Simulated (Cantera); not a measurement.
Charge: 1 mol CH₃SiCl₃, 0.0087 mol C₂H₂, 1.3 mol H₂.

Cantera equilibrium calculation (NASA polynomials, part measured and part estimated; ideal gas, pure solids and liquids). Candidate condensed phases: C, C₆H₆, C₇H₈, C₈H₁₈, Si, SiC; 109 gas species. The feed counts by its element totals alone. The tables' values for SiCl₃ are old estimates. The numbers say what is thermodynamically allowed, not how fast it happens.

Stable condensed phases, one row left out:

```
T in K \ P in Pa
            100    200    400    790   1600   3200   6300  13000  25000  50000 100000
   2325       A      A      B      B      B      B      B      B      B      B      B
   2225       B      B      B      B      B      B      B      B      B      B      B
   2175       B      B      B      B      B      B      B      B      B      B      B
   2125       B      B      B      B      B      B      B      B      B      B      B
   2075       B      B      B      B      B      B      B      B      B      B      B
   2025       B      B      B      B      B      B      B      B      B      B      B
   1975       B      B      B      B      B      B      B      B      B      B      B
   1925       B      B      B      B      B      B      B      B      B      B      B
   1875       B      B      B      B      B      B      B      B      B      B      B
   1825       B      B      B      B      B      B      B      B      B      B      B
   1775       B      B      B      B      B      B      B      B      B      B      B
   1725       B      B      B      B      B      B      B      B      B      B      B
```

A: C; B: C + SiC.

Question: Give the row for 2275 K.

Answer: 100: C; 200: C + SiC; 400: C + SiC; 790: C + SiC; 1600: C + SiC; 3200: C + SiC; 6300: C + SiC; 13000: C + SiC; 25000: C + SiC; 50000: C + SiC; 100000: C + SiC.
